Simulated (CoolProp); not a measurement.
The fluid at 293.15 K and 1.74 MPa (liquid) is heated at constant pressure to 376.3 K. The same conditions are run with several fluids, on thermodynamics alone (safety and materials aside).

Computed with CoolProp (reference Helmholtz-energy equation of state of each fluid (n-octane: Beckmüller 2019; R365MFC: Lemmon 2016; diethyl ether: Thol 2014; R123: Younglove 1994; R125: Lemmon 2005)).

Rank n-octane, R365MFC, diethyl ether, R123, R125 by heat (kJ/kg), highest first.

diethyl ether (205), n-octane (197), R125 (192), R365MFC (121), R123 (88.7)

| fluid | final phase | final density (kg/m³) |
|---|---|---|
| n-octane | liquid | 635 |
| R365MFC | liquid | 1070 |
| diethyl ether | liquid | 608 |
| R123 | liquid | 1240 |
| R125 | gas | 76.0 |
